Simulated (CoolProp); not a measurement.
The fluid at 298.15 K and 0.325 MPa flows at 0.51 m/s in a round tube of 1 mm bore and 1.5 µm roughness, fully developed (64/Re and Nu = 3.66 if laminar; Colebrook and Gnielinski if turbulent). The same conditions are run with several fluids, on thermodynamics alone (safety and materials aside).

Model: reference Helmholtz-energy equation of state of each fluid (methane: Setzmann 1991; CHF3 (R23): Penoncello 2003; R22: Kamei 1995; nitrogen: Span 2000; R1234yf: Lemmon 2022), in CoolProp.

Problem. Rank methane, CHF3 (R23), R22, nitrogen, R1234yf by Reynolds number, highest first.

Solution. R1234yf (663), R22 (440), CHF3 (R23) (322), nitrogen (105), methane (96.1)

| fluid | Darcy friction factor | pressure drop (Pa/m) | heat-transfer coefficient (W/(m² K)) | mass flow (kg/h) |
|---|---|---|---|---|
| methane | 0.666 | 183 | 125 | 0.00305 |
| CHF3 (R23) | 0.199 | 243 | 51.1 | 0.0136 |
| R22 | 0.145 | 225 | 42.4 | 0.0172 |
| nitrogen | 0.609 | 291 | 94.8 | 0.00530 |
| R1234yf | 0.0965 | 203 | 50.4 | 0.0233 |

Transport values come from each fluid's own correlations; those of R22, R1234yf are estimates that may be off by 10 % or more.
